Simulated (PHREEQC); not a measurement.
PHREEQC input (ion-association model, phreeqc.dat):

```
SOLUTION 1
  temp 93
  units mmol/kgw
  pH 7 charge
  S(-2) 31
  Na 31
END
```

Output (species under 1e-10 mol/kgw left out):

```
Initial solution 1.

-----------------------------Solution composition------------------------------

	Elements           Molality       Moles

	Na                3.100e-02   3.100e-02
	S(-2)             3.100e-02   3.100e-02

----------------------------Description of solution----------------------------

                                       pH  =   8.502      Charge balance
                                       pe  =   4.000
    Specific Conductance (µS/cm,  93°C)  = 9204
                        Density (g/cm³)  =   0.96434
                               Volume (L)  =   1.03878
                        Activity of water  =   0.999
                 Ionic strength (mol/kgw)  =   3.109e-02
                       Mass of water (kg)  =   1.000e+00
                 Total alkalinity (eq/kg)  =   3.100e-02
                       Temperature (°C)  =  93.00
                  Electrical balance (eq)  =   5.475e-13
 Percent error, 100*(Cat-|An|)/(Cat+|An|)  =   0.00
                               Iterations  =   6
                                  Total H  = 1.110438e+02
                                  Total O  = 5.550639e+01

----------------------------Distribution of species----------------------------

                                               Log       Log       Log    mole V
   Species          Molality    Activity  Molality  Activity     Gamma  cm³/mol

   OH-             1.716e-04   1.408e-04    -3.765    -3.851    -0.086     -5.10
   H+              3.674e-09   3.146e-09    -8.435    -8.502    -0.067      0.00
   H2O             5.551e+01   9.989e-01     1.744    -0.000     0.000     18.70
Na            3.100e-02
   Na+             3.100e-02   2.573e-02    -1.509    -1.590    -0.081      0.46
S(-2)         3.100e-02
   HS-             3.065e-02   2.515e-02    -1.514    -1.599    -0.086     20.44
   H2S             2.611e-04   2.630e-04    -3.583    -3.580     0.003     37.30
   S-2             8.947e-05   4.285e-05    -4.048    -4.368    -0.320     (0)

------------------------------Saturation indices-------------------------------

  Phase               SI** log IAP   log K(366 K,   1 atm)

  H2(g)           -25.28    -28.39   -3.11  H2
  H2O(g)           -0.12     -0.00    0.12  H2O
  H2S(g)           -2.16    -10.10   -7.94  H2S
  O2(g)           -14.61    -17.72   -3.11  O2
  Sulfur           17.84     21.42    3.59  S

**For a gas, SI = log10(fugacity). Fugacity = pressure * phi / 1 atm.
  For ideal gases, phi = 1.
```

No solid was allowed to form. Species that the database lacks are ignored. Away from 25 °C the constants follow the database's enthalpies or fits; those with neither stay at their 25 °C values. Rows of some solids may be left out of the saturation table. The pe isn't typed and stays at its default of 4, so the indices of metals, sulfur and redox gases mean little. Solids whose constants lack an enthalpy keep their 25 °C log K in the table.
